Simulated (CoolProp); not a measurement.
R1234yf at 293.15 K and 0.958 MPa is throttled through a valve to 0.279 MPa with no heat exchange. Each further row changes one setting.

Model: reference Helmholtz-energy equation of state, Lemmon 2022, in CoolProp.

```tsv
case	temperature change (K)	final phase	final density (kg/m³)
as stated	-23.6	two-phase, vapour fraction 0.189	78.2
outlet pressure 0.0837 MPa	-53.7	two-phase, vapour fraction 0.377	13.2
outlet pressure 0.363 MPa	-15.8	two-phase, vapour fraction 0.132	137
```
